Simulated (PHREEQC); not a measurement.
PHREEQC input (ion-association model, phreeqc.dat):

```
SOLUTION 1
  temp 25
  units mmol/kgw
  pH 7 charge
  C(4) 46
  K 92
END
```

Output:

```
Initial solution 1.

-----------------------------Solution composition------------------------------

	Elements           Molality       Moles

	C(4)              4.600e-02   4.600e-02
	K                 9.200e-02   9.200e-02

----------------------------Description of solution----------------------------

                                       pH  =  11.246      Charge balance
                                       pe  =   4.000
    Specific Conductance (µS/cm,  25°C)  = 10147
                        Density (g/cm³)  =   1.00269
                               Volume (L)  =   1.00370
                        Activity of water  =   0.998
                 Ionic strength (mol/kgw)  =   1.356e-01
                       Mass of water (kg)  =   1.000e+00
                 Total alkalinity (eq/kg)  =   9.200e-02
                       Total CO2 (mol/kg)  =   4.600e-02
                       Temperature (°C)  =  25.00
                  Electrical balance (eq)  =  -1.843e-16
 Percent error, 100*(Cat-|An|)/(Cat+|An|)  =  -0.00
                               Iterations  =   9
                                  Total H  = 1.110173e+02
                                  Total O  = 5.564663e+01

----------------------------Distribution of species----------------------------

                                               Log       Log       Log    mole V
   Species          Molality    Activity  Molality  Activity     Gamma  cm³/mol

   OH-             2.409e-03   1.778e-03    -2.618    -2.750    -0.132     -3.64
   H+              6.987e-12   5.680e-12   -11.156   -11.246    -0.090      0.00
   H2O             5.551e+01   9.976e-01     1.744    -0.001     0.000     18.07
C(4)          4.600e-02
   CO3-2           4.359e-02   1.531e-02    -1.361    -1.815    -0.454     -3.94
   HCO3-           2.409e-03   1.854e-03    -2.618    -2.732    -0.114     25.31
   CO2             2.301e-08   2.374e-08    -7.638    -7.625     0.014     34.43
   (CO2)2          1.003e-17   1.034e-17   -16.999   -16.985     0.014     68.87
H(0)          4.428e-34
   H2              2.214e-34   2.284e-34   -33.655   -33.641     0.014     28.61
K             9.200e-02
   K+              9.200e-02   6.821e-02    -1.036    -1.166    -0.130      9.28
O(0)          1.542e-25
   O2              7.708e-26   7.953e-26   -25.113   -25.099     0.014     30.40

------------------------------Saturation indices-------------------------------

  Phase               SI** log IAP   log K(298 K,   1 atm)

  CO2(g)           -6.16     -7.62   -1.47  CO2
  H2(g)           -30.54    -33.64   -3.10  H2
  H2O(g)           -1.50     -0.00    1.50  H2O
  O2(g)           -22.21    -25.10   -2.89  O2

**For a gas, SI = log10(fugacity). Fugacity = pressure * phi / 1 atm.
  For ideal gases, phi = 1.
```

Precipitation was switched off in this run. Rows of some solids may be left out of the saturation table. The pe isn't typed and stays at its default of 4, so the indices of metals, sulfur and redox gases mean little.
